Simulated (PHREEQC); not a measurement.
Consider water at 20 °C with 0.054 mol/kgw HF, 0.28 mol/kgw (CH3)4NF and 0.23 mol/kgw H3PO4. Closed to the air; pH follows from the charge balance.

Equilibrium calculation in PHREEQC: ion-association model, phreeqc.dat.

### Question
The ionic strength comes out as 0.284 mol/kgw. What activity coefficients do F-, H2PO4-, H+, HPO4-2, HF2- get?

### Answer
F- 0.68, H2PO4- 0.73, H+ 0.79, HPO4-2 0.27, HF2- 0.74.

No solid was allowed to form. (CH3)4N+ isn't in the database: it is added as a free cation with an ion size of 4 Å.
